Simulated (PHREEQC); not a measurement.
Part of a PHREEQC output (ion-association model, wateq4f.dat) (species under 1e-09 mol/kgw left out):

```
Initial solution 1.

-----------------------------Solution composition------------------------------

	Elements           Molality       Moles

	Mg                1.500e-02   1.500e-02
	N(5)              3.000e-02   3.000e-02
	Ni                1.500e-02   1.500e-02
	S(6)              1.513e-02   1.513e-02

----------------------------Description of solution----------------------------

                                       pH  =   3.763      Charge balance
                                       pe  =   4.000
                        Activity of water  =   0.999
                 Ionic strength (mol/kgw)  =   8.263e-02
                       Mass of water (kg)  =   1.000e+00
                 Total alkalinity (eq/kg)  =  -2.600e-04
                       Temperature (°C)  =   4.60
                  Electrical balance (eq)  =   5.968e-11
 Percent error, 100*(Cat-|An|)/(Cat+|An|)  =   0.00
                               Iterations  =   7
                                  Total H  = 1.110127e+02
                                  Total O  = 5.565674e+01

----------------------------Distribution of species----------------------------

                                               Log       Log       Log    mole V
   Species          Molality    Activity  Molality  Activity     Gamma  cm³/mol

   H+              2.060e-04   1.725e-04    -3.686    -3.763    -0.077      0.00
   H2O             5.551e+01   9.988e-01     1.744    -0.001     0.000     18.02
Mg            1.500e-02
   Mg+2            1.230e-02   5.387e-03    -1.910    -2.269    -0.359     (0)
   MgSO4           2.700e-03   2.752e-03    -2.569    -2.560     0.008     (0)
N(5)          3.000e-02
   NO3-            3.000e-02   2.324e-02    -1.523    -1.634    -0.111     (0)
Ni            1.500e-02
   Ni+2            1.204e-02   4.879e-03    -1.919    -2.312    -0.392     (0)
   NiSO4           2.962e-03   3.019e-03    -2.528    -2.520     0.008     (0)
   Ni(SO4)2-2      1.850e-06   7.498e-07    -5.733    -6.125    -0.392     (0)
   NiOH+           1.048e-09   8.363e-10    -8.980    -9.078    -0.098     (0)
S(6)          1.513e-02
   SO4-2           9.410e-03   3.831e-03    -2.026    -2.417    -0.390     (0)
   NiSO4           2.962e-03   3.019e-03    -2.528    -2.520     0.008     (0)
   MgSO4           2.700e-03   2.752e-03    -2.569    -2.560     0.008     (0)
   HSO4-           5.398e-05   4.288e-05    -4.268    -4.368    -0.100     (0)
   Ni(SO4)2-2      1.850e-06   7.498e-07    -5.733    -6.125    -0.392     (0)

------------------------------Saturation indices-------------------------------

  Phase               SI** log IAP   log K(277 K,   1 atm)

  Brucite         -13.04      5.26   18.30  Mg(OH)2
  Bunsenite        -8.52      5.21   13.74  NiO
  Epsomite         -2.40     -4.69   -2.29  MgSO4:7H2O
  H2(g)           -15.53    -18.58   -3.06  H2
  H2O(g)           -2.08     -0.00    2.08  H2O
  Morenosite       -2.21     -4.73   -2.52  NiSO4:7H2O
  Ni(OH)2          -3.95      5.21    9.16  Ni(OH)2
  Ni4(OH)6SO4     -21.09     10.91   32.00  Ni4(OH)6SO4
  O2(g)           -59.57    -62.28   -2.71  O2
  Retgersite       -2.63     -4.73   -2.10  NiSO4:6H2O

**For a gas, SI = log10(fugacity). Fugacity = pressure * phi / 1 atm.
  For ideal gases, phi = 1.
```

What share of the Mg does its main species hold, and what mean charge does dissolved Mg carry?

Mg+2 holds 82 % of the Mg; over all its species the charge per Mg is 1.64.

No solid was allowed to form. Complexes and solids missing from the database can't appear. At this temperature some constants are extrapolated from 25 °C, and those without enthalpy data are left unchanged. Rows of some solids may be left out of the saturation table. The pe isn't typed and stays at its default of 4, so the indices of metals, sulfur and redox gases mean little. Solids whose constants lack an enthalpy keep their 25 °C log K in the table.
